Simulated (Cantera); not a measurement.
# Titanium nitride, carbide and oxide coatings: Ti(OiPr)₄ + NH₃ + N₂

Input: 1 mol Ti(OiPr)₄, 0.28 mol NH₃, 11 mol N₂, at 1.13 Torr.

Equilibrium computed with Cantera from the NASA thermochemical tables; the gas is ideal and each condensed phase is pure. Candidate condensed phases: C, C₆H₆, C₇H₈, C₈H₁₈, H₂O, Ti, TiC, TiN, TiO, TiO₂, Ti₂O₃, Ti₃O₅, Ti₄O₇; 139 gas species. The feed counts by its element totals alone. Mutual solubility and eutectic melting of coexisting phases are not modelled. TiN, TiC: taken at fixed stoichiometry. Condensed phases not in the tables: Magnéli phases beyond Ti₄O₇, solid solutions among these carbides, nitrides and lower oxides. Equilibrium is a limit: real reactors are often held back by kinetics, nucleation or transport.

```
T (K)   x H₂   x N₂   x CO       x H     x HCN  n C(graphite)  n TiN(s)  n Ti₄O₇(s)  n TiC(s)
-----  -----  -----  -----  --------  --------  -------------  --------  ----------  --------
1025   0.501  0.374  0.125   7.96e-8   3.32e-6           8.39     0.776      0.0559         0
1100   0.496  0.366  0.138   4.70e-7   9.47e-6           8.00      1.00           0         0
1175   0.496  0.366  0.138   2.23e-6   2.39e-5           8.00      1.00           0         0
1250   0.496  0.366  0.138   8.79e-6   5.40e-5           8.00      1.00           0         0
1325   0.496  0.366  0.138   2.97e-5  0.000111           8.00      1.00           0         0
1400   0.488  0.377  0.135   8.77e-5  0.000213           6.99         0           0      1.00
1475   0.487  0.377  0.135  0.000234  0.000379           6.99         0           0      1.00
1550   0.487  0.376  0.135  0.000568  0.000637           6.98         0           0      1.00
1625   0.486  0.376  0.135   0.00127   0.00102           6.97         0           0      1.00
1700   0.485  0.376  0.135   0.00265   0.00156           6.95         0           0      1.00
```
x: gas mole fraction; n: condensed amount in mol.

At 1025 K the condensed part is C(graphite) + TiN(s) + Ti₄O₇(s). From 1100 K to 1325 K the condensed part is C(graphite) + TiN(s). From 1400 K to 1700 K the condensed part is C(graphite) + TiC(s).
